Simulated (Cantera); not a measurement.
Feed: 1 mol SF₆, 0.18 mol H₂O, 4.8 mol O₂, held at 540000 Pa.

Cantera equilibrium calculation (NASA polynomials, part measured and part estimated; ideal gas, pure solids and liquids). Candidate condensed phases: H₂O, H₂SO₄, S; 43 gas species. The tables' values for SOF₂, SF₃ are old estimates; treat these amounts as uncertain. The numbers say what is thermodynamically allowed, not how fast it happens. All values below are at 2898 K.

Base state: F 0.509, O₂ 0.346, SO₂ 0.0866, HF 0.0328, O 0.0200, SO 0.00258, SOF₂ 0.00117, FO 0.000543 (mole fractions); condensed: gas only.

Q: What changes in the equilibrium state with this change: O₂ from 4.8 to 2 mol?

A: 
| species | before | after |
|---|---|---|
| F | 0.509 | 0.682 |
| O₂ | 0.346 | 0.136 |
| SO₂ | 0.0866 | 0.111 |
| O | 0.0200 | 0.0125 |
| HF | 0.0328 | 0.0445 |
| SF₄ | 1.92e-6 | 2.03e-5 |
| SF₃ | 2.32e-5 | 0.000183 |
| SF₂ | 0.000320 | 0.00188 |
| SF | 0.000112 | 0.000491 |

Q: What changes in the equilibrium state with this change: pressure from 540000 Pa to 180000 Pa?

A: 
| species | before | after |
|---|---|---|
| F | 0.509 | 0.507 |
| O₂ | 0.346 | 0.336 |
| SO₂ | 0.0866 | 0.0851 |
| O | 0.0200 | 0.0341 |
| HF | 0.0328 | 0.0324 |
| SO₂F₂ | 0.000106 | 1.14e-5 |
| SF₃ | 2.32e-5 | 2.58e-6 |
| SOF₂ | 0.00117 | 0.000223 |
The tables' values for SOF₂ are old estimates; treat these amounts as uncertain.

Q: What changes in the equilibrium state with this change: SF₆ replaced by PH₃?

A: 
```
species   before    after
-------  -------  -------
O₂         0.346    0.495
H₂O      1.14e-8    0.250
PO₂            0    0.165
F          0.509        0
SO₂       0.0866        0
HF        0.0328        0
OH       1.06e-5   0.0542
O         0.0200   0.0239
H₂         <1e-9  0.00480
PO             0  0.00397
SO       0.00258        0
SOF₂     0.00117        0
```
Gases not in the tables: HPO₂, HPO₃ and P₄O₆. Further candidate phases: P, P₄O₁₀.
